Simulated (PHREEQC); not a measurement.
Predominance of Ca at 25 °C: total Ca 7e-06 mol/kgw, in an inert sodium salt; pH is set by adding NaOH or an inert acid, and the ionic strength runs from 0.10 to 0.42 mol/kgw over the map. No CO2 enters from the air. The second axis is log10 of total P in mol/kgw; Ca is present as Ca, under 0.21 atm of O2. Only these solids could form: Portlandite, Hydroxyapatite.  Each point names the form that holds most of the Ca.

All values are PHREEQC results (ion-association model, wateq4f.dat), not measurements.

```
log total P | pH from 1 to 9 in steps of 0.67
  -1.2 | AAAAAAAAABBBC
 -1.62 | AAAAAAAAAAABC
 -2.03 | AAAAAAAAAAAAD
 -2.45 | AAAAAAAAAAAAD
 -2.87 | AAAAAAAAAAAAA
 -3.28 | AAAAAAAAAAAAA
  -3.7 | AAAAAAAAAAAAA
 -4.12 | AAAAAAAAAAAAA
 -4.53 | AAAAAAAAAAAAA
 -4.95 | AAAAAAAAAAAAA
 -5.37 | AAAAAAAAAAAAA
 -5.78 | AAAAAAAAAAAAA
  -6.2 | AAAAAAAAAAAAA
```

Key: A = Ca+2, B = CaHPO4 (aq), C = CaPO4-, D = Hydroxyapatite (solid).

Phases and species missing from the database can't appear, and slow reactions may keep a real system off this map. H3PO4, which wateq4f.dat lacks, is added to it with the constant of phreeqc.dat.
